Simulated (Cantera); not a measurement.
Input (Python, Cantera) and output of one run.

```python
import numpy as np
import cantera as ct

gas_names = """
    F2 O2
""".split()
cond_names = """
    SrF2(s) SrF2(L) Sr(a) Sr(b) Sr(L) SrO(s) SrO(L)
""".split()


# ... load() reads the species with a 1 bar reference pressure and builds the phases ...
species = {s.name: s for s in load("nasa_gas.yaml", gas_names) + load("nasa_condensed.yaml", cond_names)}
# Each term lists the table entries of one substance; the one whose range holds T is used.
reactions = {
    'SrF2 = F2(g) + Sr':
        [(-1, ['SrF2(s)', 'SrF2(L)']), (1, ['F2']), (1, ['Sr(a)', 'Sr(b)', 'Sr(L)'])],
    '2 F2(g) + 2 SrO = O2(g) + 2 SrF2':
        [(-2, ['F2']), (-2, ['SrO(s)', 'SrO(L)']), (1, ['O2']), (2, ['SrF2(s)', 'SrF2(L)'])],
}


def pick(names, T):
    return next(species[n] for n in names if species[n].thermo.min_temp <= T <= species[n].thermo.max_temp)


results = []
for label, terms in reactions.items():
    print(label)
    print("     T/K   dH/kJ  dS/(J/K)   dG/kJ   log10 K")
    for T in [300, 673, 773, 873, 973, 1073, 1173, 1273]:
        used = [(nu, pick(names, T)) for nu, names in terms]
        dH = sum(nu * s.thermo.h(T) for nu, s in used) / 1e6
        dS = sum(nu * s.thermo.s(T) for nu, s in used) / 1e3
        dG = dH - T * dS / 1e3
        logK = -dG * 1e6 / (ct.gas_constant * T * np.log(10))
        results.append((label, T, dH, dS, dG, logK, [s.name for _, s in used]))
        print(f"{T:8g} {dH:8.1f} {dS:8.1f} {dG:8.1f} {logK:8.2f}")
```

Result:

```
SrF2 = F2(g) + Sr
     T/K   dH/kJ  dS/(J/K)   dG/kJ   log10 K
     300   1217.4    175.3   1164.8  -202.80
     673   1212.3    164.4   1101.6   -85.50
     773   1210.9    162.6   1085.3   -73.33
     873   1210.4    161.9   1069.0   -63.96
     973   1208.9    160.3   1052.9   -56.52
    1073   1215.4    166.6   1036.7   -50.47
    1173   1213.7    165.0   1020.1   -45.43
    1273   1210.6    162.5   1003.8   -41.19
2 F2(g) + 2 SrO = O2(g) + 2 SrF2
     T/K   dH/kJ  dS/(J/K)   dG/kJ   log10 K
     300  -1250.6   -146.7  -1206.6   210.09
     673  -1244.9   -134.2  -1154.6    89.61
     773  -1243.6   -132.3  -1141.3    77.12
     873  -1242.3   -130.7  -1128.2    67.50
     973  -1240.9   -129.2  -1115.2    59.87
    1073  -1239.2   -127.6  -1102.3    53.66
    1173  -1236.1   -124.8  -1089.7    48.52
    1273  -1230.5   -120.3  -1077.4    44.21
```

Cantera with NASA thermochemical tables; ideal gases at 1 bar, condensed phases pure. Condensed species are held in their standard states even where they would react or evaporate.
